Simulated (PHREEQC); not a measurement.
PHREEQC input (ion-association model, wateq4f.dat):

```
SOLUTION 1
  temp 68
  units mmol/kgw
  pH 7 charge
  S(-2) 0.35
  Cl 10.84
  Fe(2) 5.3
END
```

Output (species under 1e-10 mol/kgw left out):

```
Initial solution 1.

-----------------------------Solution composition------------------------------

	Elements           Molality       Moles

	Cl                1.084e-02   1.084e-02
	Fe(2)             5.300e-03   5.300e-03
	S(-2)             3.500e-04   3.500e-04

----------------------------Description of solution----------------------------

                                       pH  =   3.668      Charge balance
                                       pe  =   4.000
                        Activity of water  =   1.000
                 Ionic strength (mol/kgw)  =   1.605e-02
                       Mass of water (kg)  =   1.000e+00
                 Total alkalinity (eq/kg)  =  -2.400e-04
                       Temperature (°C)  =  68.00
                  Electrical balance (eq)  =   7.000e-12
 Percent error, 100*(Cat-|An|)/(Cat+|An|)  =   0.00
                               Iterations  =   8
                                  Total H  = 1.110134e+02
                                  Total O  = 5.550622e+01

----------------------------Distribution of species----------------------------

                                               Log       Log       Log    mole V
   Species          Molality    Activity  Molality  Activity     Gamma  cm³/mol

   H+              2.416e-04   2.149e-04    -3.617    -3.668    -0.051      0.00
   OH-             7.490e-10   6.505e-10    -9.125    -9.187    -0.061     (0)
   H2O             5.551e+01   9.997e-01     1.744    -0.000     0.000     18.40
Cl            1.084e-02
   Cl-             1.079e-02   9.379e-03    -1.967    -2.028    -0.061     (0)
   FeCl+           4.638e-05   4.058e-05    -4.334    -4.392    -0.058     (0)
Fe(2)         5.300e-03
   Fe+2            5.253e-03   3.134e-03    -2.280    -2.504    -0.224     (0)
   FeCl+           4.638e-05   4.058e-05    -4.334    -4.392    -0.058     (0)
   Fe(HS)2         5.068e-07   5.087e-07    -6.295    -6.294     0.002     (0)
   FeOH+           8.738e-08   7.645e-08    -7.059    -7.117    -0.058     (0)
S(-2)         3.500e-04
   H2S             3.485e-04   3.498e-04    -3.458    -3.456     0.002     (0)
   Fe(HS)2         5.068e-07   5.087e-07    -6.295    -6.294     0.002     (0)
   HS-             4.914e-07   4.267e-07    -6.309    -6.370    -0.061     (0)

------------------------------Saturation indices-------------------------------

  Phase               SI** log IAP   log K(341 K,   1 atm)

  FeS(ppt)         -1.29     -5.21   -3.92  FeS
  H2(g)           -15.34    -18.65   -3.31  H2
  H2O(g)           -0.54     -0.00    0.54  H2O
  H2S(g)           -2.04     -3.46   -1.42  H2S
  Mackinawite      -0.56     -5.21   -4.65  FeS
  O2(g)           -39.87    -42.96   -3.08  O2
  Pyrite           17.53      0.09  -17.44  FeS2
  Sulfur            7.79     -6.50  -14.30  S

**For a gas, SI = log10(fugacity). Fugacity = pressure * phi / 1 atm.
  For ideal gases, phi = 1.
```

No solid was allowed to form. Species that the database lacks are ignored. Away from 25 °C the constants follow the database's enthalpies or fits; those with neither stay at their 25 °C values. The polysulfide entries of wateq4f.dat were taken out for this run. Rows of some solids may be left out of the saturation table. The pe isn't typed and stays at its default of 4, so the indices of metals, sulfur and redox gases mean little. Solids whose constants lack an enthalpy keep their 25 °C log K in the table.
